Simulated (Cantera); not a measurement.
Predominance diagram of Mg at 1625 K against the partial pressures of O2 and F2 (log10, bar). Standard-state values (1 bar) from the NASA 1993 polynomials, evaluated with Cantera. Candidates: Mg(l), MgF2(l), MgO(s). Only these pure phases compete in this equilibrium. Not in the tables: oxide halides.

### Question
Which phase is stable at these pairs, and which metal-bearing vapour leads over it? (-12, -8.4); (-5.6, -21); (-9.9, -2.1); (-5.6, -10.5); (-6.4, -18.9); (-12, -6.3); (-9.9, -16.8)

### Answer
| log p(O2) | log p(F2) | phase | chief vapour | log p (bar) |
|---|---|---|---|---|
| -12 | -8.4 | MgF2(l) | MgF2 | -3.4 |
| -5.6 | -21 | MgO(s) | MgF2 | -7.9 |
| -9.9 | -2.1 | MgF2(l) | MgF2 | -3.4 |
| -5.6 | -10.5 | MgF2(l) | MgF2 | -3.4 |
| -6.4 | -18.9 | MgO(s) | MgF2 | -5.4 |
| -12 | -6.3 | MgF2(l) | MgF2 | -3.4 |
| -9.9 | -16.8 | MgF2(l) | MgF2 | -3.4 |
